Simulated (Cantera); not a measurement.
Cantera with NASA thermochemical tables; ideal gases at 1 bar, condensed phases pure. Values are per mole of reaction as written; species without (g) are pure solids or liquids, kept so even where they would boil at 1 bar.

Between 598 and 973 K, where is each reaction favourable under standard conditions?
- CrN → Cr + N(g)


- CrN → Cr + N(g): ΔG° is 507 kJ at 598 K and 456 kJ at 973 K; it stays positive (K < 1). ΔH° is 589 kJ and ΔS° 137 J/K at 973 K.
